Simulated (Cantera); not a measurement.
Feed: 1 mol CHF3, 0.61 mol H2, held at 2525 K and 75.0 Torr.

Equilibrium computed with Cantera from the NASA thermochemical tables; the gas is ideal and each condensed phase is pure. Candidate condensed phases: C, C6H6, C7H8, C8H18; 95 gas species. Gases not in the tables: C2F6 and larger saturated fluorocarbons. Rates play no part.

Q: What is the equilibrium state?

A: 
| Item | Result |
|---|---|
| x(HF) | 0.815 |
| x(F) | 0.0923 |
| x(CF2) | 0.0814 |
| x(CF4) | 0.00574 |
| x(CF) | 0.00325 |
| x(CF3) | 0.00177 |
| x(H) | 0.000155 |
| x(C2F2) | 9.23e-6 |
| x(C3) | 7.30e-6 |
| n(C(graphite)) | 0.749 mol |
| gas amount | 2.722 mol |
